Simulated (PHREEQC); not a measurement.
Part of a PHREEQC output (ion-association model, wateq4f.dat) (species under 1e-09 mol/kgw left out):

```
Initial solution 1.

-----------------------------Solution composition------------------------------

	Elements           Molality       Moles

	C(4)              1.800e-01   1.800e-01
	Na                3.600e-01   3.600e-01

----------------------------Description of solution----------------------------

                                       pH  =  11.588      Charge balance
                                       pe  =   4.000
                        Activity of water  =   0.992
                 Ionic strength (mol/kgw)  =   3.791e-01
                       Mass of water (kg)  =   1.000e+00
                 Total alkalinity (eq/kg)  =   3.600e-01
                       Total CO2 (mol/kg)  =   1.800e-01
                       Temperature (°C)  =  15.00
                  Electrical balance (eq)  =  -1.106e-12
 Percent error, 100*(Cat-|An|)/(Cat+|An|)  =  -0.00
                               Iterations  =  10
                                  Total H  = 1.110177e+02
                                  Total O  = 5.604885e+01

----------------------------Distribution of species----------------------------

                                               Log       Log       Log    mole V
   Species          Molality    Activity  Molality  Activity     Gamma  cm³/mol

   OH-             2.630e-03   1.733e-03    -2.580    -2.761    -0.181     (0)
   H2O             5.551e+01   9.921e-01     1.744    -0.003     0.000     18.03
C(4)          1.800e-01
   CO3-2           9.835e-02   2.516e-02    -1.007    -1.599    -0.592     (0)
   NaCO3-          7.902e-02   5.620e-02    -1.102    -1.250    -0.148     (0)
   HCO3-           2.449e-03   1.741e-03    -2.611    -2.759    -0.148     (0)
   NaHCO3          1.814e-04   1.980e-04    -3.741    -3.703     0.038     (0)
   CO2             1.089e-08   1.188e-08    -7.963    -7.925     0.038     (0)
Na            3.600e-01
   Na+             2.808e-01   2.022e-01    -0.552    -0.694    -0.143     (0)
   NaCO3-          7.902e-02   5.620e-02    -1.102    -1.250    -0.148     (0)
   NaHCO3          1.814e-04   1.980e-04    -3.741    -3.703     0.038     (0)

------------------------------Saturation indices-------------------------------

  Phase               SI** log IAP   log K(288 K,   1 atm)

  CO2(g)           -6.58     -7.93   -1.34  CO2
  H2(g)           -31.18    -34.28   -3.11  H2
  H2O(g)           -1.78     -0.00    1.78  H2O
  Nahcolite        -2.81     -3.45   -0.64  NaHCO3
  Natron           -1.31     -3.02   -1.71  Na2CO3:10H2O
  O2(g)           -24.35    -27.16   -2.81  O2
  Thermonatrite    -3.19     -2.99    0.20  Na2CO3:H2O
  Trona            -6.11     -6.45   -0.34  NaHCO3:Na2CO3:2H2O

**For a gas, SI = log10(fugacity). Fugacity = pressure * phi / 1 atm.
  For ideal gases, phi = 1.
```

Q: What share of the C does its main species hold, and what mean charge does dissolved C carry?

A: CO3-2 holds 55 % of the C; over all its species the charge per C is -1.55.

No solid was allowed to form. Rows of some solids may be left out of the saturation table. The pe isn't typed and stays at its default of 4, so the indices of metals, sulfur and redox gases mean little. Solids whose constants lack an enthalpy keep their 25 °C log K in the table.
